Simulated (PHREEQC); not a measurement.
Synthetic water in mg/L, 23 °C, pH 6.54, pe 3:

| constituent | mg/L |
|---|---|
| Na | 0.463 |
| K | 2.12 |
| Ca | 0.564 |
| Mg | 0.0356 |
| Cl | 0.769 |
| S(6) as SO4 | 1.56 |
| Alkalinity as HCO3 | 3.01 |
| Si as SiO2 | 0.0404 |
| Li | 0.000223 |
| F | 0.0421 |
| B | 0.0153 |
| Ba | 0.112 |

Valence states are taken as typed.

All values are PHREEQC results (ion-association model, wateq4f.dat), not measurements.

**Question.** Give the saturation index SI = log(IAP/K) of Magnesite (MgCO3), Chalcedony (SiO2), Barite (BaSO4), before anything precipitates. Which could form?

**Answer.** Magnesite -5.98; Chalcedony -2.60; Barite -0.93. All of them are undersaturated. (pH 6.54.)

SiF6-2 is the database's only silicon fluoride. Real BF4- forms and hydrolyses slowly; the run takes it at equilibrium.
